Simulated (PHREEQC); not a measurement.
Brackish or sea water (model solution)

Synthetic water in mmol/kgw, 25 °C, pH 6.74:

```json
[
 {"constituent": "Na", "mmol/kgw": "404"},
 {"constituent": "K", "mmol/kgw": "29.2"},
 {"constituent": "Ca", "mmol/kgw": "58.1"},
 {"constituent": "Mg", "mmol/kgw": "11.5"},
 {"constituent": "Cl", "mmol/kgw": "488"},
 {"constituent": "S(6)", "mmol/kgw": "31.8"},
 {"constituent": "Alkalinity (meq/kgw)", "mmol/kgw": "0.0416"},
 {"constituent": "Ba", "mmol/kgw": "0.02"}
]
```

Cl is adjusted to close the charge balance.
Valence states are taken as typed.

Computed with PHREEQC (Pitzer model, pitzer.dat).

Precipitation was switched off in this run.

What activity of water, osmotic coefficient, specific conductance does the model give?

activity of water 0.983; osmotic coefficient 0.895; specific conductance 47600 µS/cm.

In which forms is C present?

HCO3- 80 %, CO2 20 % of the C.

Examples of supersaturated solids here: Barite, Gypsum. Others may be too. Complexes and solids missing from the database can't appear.
